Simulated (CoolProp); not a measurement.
A simple Rankine cycle with CF3OCH3 (HFE-143m): condensing at 293.15 K, boiler at 2.82 MPa, turbine inlet 366.9 K, turbine efficiency 0.65, pump efficiency 0.8, no recuperator. Each further row changes one setting.

Model: reference Helmholtz-energy equation of state, Akasaka 2012, in CoolProp.

| case | thermal efficiency (%) | net work (kJ/kg) | heat in (kJ/kg) | turbine exit temperature (K) | volume ratio over the turbine |
|---|---|---|---|---|---|
| as stated | 9.2 | 19.3 | 210 | 301.1 | 7.57 |
| turbine inlet 386.9 K | 9.7 | 23.8 | [?] | 330.7 | 6.59 |
| condensing temperature 285.15 K | 10.2 | [?] | 222 | 295.1 | 9.77 |
| boiler pressure 1.97 MPa | [?] | 19.2 | 235 | 324.9 | 4.37 |
| turbine efficiency 0.55 | 7.6 | 16.0 | 210 | 304.3 | 7.70 |

Fill in the missing entries.


- turbine inlet 386.9 K, heat in (kJ/kg): 246
- condensing temperature 285.15 K, net work (kJ/kg): 22.6
- boiler pressure 1.97 MPa, thermal efficiency (%): 8.2
